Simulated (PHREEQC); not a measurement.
PHREEQC input (ion-association model, phreeqc.dat):

```
SOLUTION 1
  temp 25
  units mmol/kgw
  pH 7 charge
  C(4) 2
  Na 3.004
  P 0.072
  Cl 0.86
END
```

Output (species under 1e-08 mol/kgw left out):

```
Initial solution 1.

-----------------------------Solution composition------------------------------

	Elements           Molality       Moles

	C(4)              2.000e-03   2.000e-03
	Cl                8.600e-04   8.600e-04
	Na                3.004e-03   3.004e-03
	P                 7.200e-05   7.200e-05

----------------------------Description of solution----------------------------

                                       pH  =   8.303      Charge balance
                                       pe  =   4.000
    Specific Conductance (µS/cm,  25°C)  = 299
                        Density (g/cm³)  =   0.99721
                               Volume (L)  =   1.00303
                        Activity of water  =   1.000
                 Ionic strength (mol/kgw)  =   3.089e-03
                       Mass of water (kg)  =   1.000e+00
                 Total alkalinity (eq/kg)  =   2.072e-03
                       Total CO2 (mol/kg)  =   2.000e-03
                       Temperature (°C)  =  25.00
                  Electrical balance (eq)  =   2.290e-17
 Percent error, 100*(Cat-|An|)/(Cat+|An|)  =   0.00
                               Iterations  =   7
                                  Total H  = 1.110145e+02
                                  Total O  = 5.551249e+01

----------------------------Distribution of species----------------------------

                                               Log       Log       Log    mole V
   Species          Molality    Activity  Molality  Activity     Gamma  cm³/mol

   OH-             2.160e-06   2.032e-06    -5.666    -5.692    -0.027     -4.08
   H2O             5.551e+01   9.999e-01     1.744    -0.000     0.000     18.07
C(4)          2.000e-03
   HCO3-           1.954e-03   1.841e-03    -2.709    -2.735    -0.026     24.71
   CO3-2           2.198e-05   1.733e-05    -4.658    -4.761    -0.103     -5.18
   CO2             2.061e-05   2.062e-05    -4.686    -4.686     0.000     34.43
   NaHCO3          2.922e-06   2.924e-06    -5.534    -5.534     0.000      1.80
   NaCO3-          9.686e-07   9.115e-07    -6.014    -6.040    -0.026     -1.00
Cl            8.600e-04
   Cl-             8.600e-04   8.090e-04    -3.066    -3.092    -0.027     18.10
Na            3.004e-03
   Na+             3.000e-03   2.825e-03    -2.523    -2.549    -0.026     -1.44
   NaHCO3          2.922e-06   2.924e-06    -5.534    -5.534     0.000      1.80
   NaCO3-          9.686e-07   9.115e-07    -6.014    -6.040    -0.026     -1.00
   NaHPO4-         3.091e-07   2.913e-07    -6.510    -6.536    -0.026     33.66
P             7.200e-05
   HPO4-2          6.718e-05   5.289e-05    -4.173    -4.277    -0.104      6.80
   H2PO4-          4.503e-06   4.243e-06    -5.346    -5.372    -0.026     33.23
   NaHPO4-         3.091e-07   2.913e-07    -6.510    -6.536    -0.026     33.66

------------------------------Saturation indices-------------------------------

  Phase               SI** log IAP   log K(298 K,   1 atm)

  CO2(g)           -3.22     -4.69   -1.47  CO2
  H2(g)           -24.65    -27.76   -3.10  H2
  H2O(g)           -1.50     -0.00    1.50  H2O
  Halite           -7.21     -5.64    1.57  NaCl
  O2(g)           -33.98    -36.87   -2.89  O2

**For a gas, SI = log10(fugacity). Fugacity = pressure * phi / 1 atm.
  For ideal gases, phi = 1.
```

Precipitation was switched off in this run. Rows of some solids may be left out of the saturation table. The pe isn't typed and stays at its default of 4, so the indices of metals, sulfur and redox gases mean little.
